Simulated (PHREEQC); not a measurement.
Consider water at 38 °C with 0.0074 mol Cu(BF4)2, 4.3e-05 mol HCl and 0.0011 mol Na2SO4 per kg of water. Closed to the air; pH follows from the charge balance.

All values are PHREEQC results (ion-association model, wateq4f.dat), not measurements.

**Question.** Give the saturation index SI = log(IAP/K) of Tenorite (CuO), Cu(OH)2 (Cu(OH)2), CuF2:2H2O (CuF2:2H2O), Chalcanthite (CuSO4:5H2O), before anything precipitates. Which could form?

**Answer.** Tenorite -3.72; Cu(OH)2 -4.74; CuF2:2H2O -3.07; Chalcanthite -3.24. All of them are undersaturated. (pH 2.92.)

At this temperature some constants are extrapolated from 25 °C, and those without enthalpy data are left unchanged. Real BF4- forms and hydrolyses slowly; the run takes it at equilibrium.
